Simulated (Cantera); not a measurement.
Source: NASA polynomial tables (part measured, part estimated), evaluated in Cantera. Values are per mole of reaction as written; species without (g) are pure solids or liquids, kept so even where they would boil at 1 bar.

Task: Between 1775 and 1975 K, where is each reaction favourable under standard conditions?
- 2 AlI3(g) = 2 Al(g) + 3 I2(g)
- 3 H2(g) + 2 AlN = 2 Al(g) + 2 NH3(g)

Result: 
- 2 AlI3(g) = 2 Al(g) + 3 I2(g): ΔG° is 598 kJ at 1775 K and 528 kJ at 1975 K; it stays positive (K < 1). ΔH° is 1222 kJ and ΔS° 351 J/K at 1975 K.
- 3 H2(g) + 2 AlN = 2 Al(g) + 2 NH3(g): ΔG° is 768 kJ at 1775 K and 724 kJ at 1975 K; it stays positive (K < 1). ΔH° is 1151 kJ and ΔS° 216 J/K at 1975 K.
